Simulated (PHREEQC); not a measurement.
Polishing slurry liquid (model solution)

A solution holds 0.0011 mol/kgw KOH, 0.018 mol/kgw Al(NO3)3 and 0.01 mol/kgw CO2, at 5 °C. Closed to the air; pH follows from the charge balance.

All values are PHREEQC results (ion-association model, phreeqc.dat), not measurements.

### Question
Give the saturation index SI = log(IAP/K) of Gibbsite (Al(OH)3), Al(OH)3(a) (Al(OH)3), before anything precipitates. Which could form?

### Answer
Gibbsite +2.13; Al(OH)3(a) -0.75. Supersaturated: Gibbsite. (pH 4.65.)

Away from 25 °C the constants follow the database's enthalpies or fits; those with neither stay at their 25 °C values.

A positive SI says that a solid can form, not how fast.
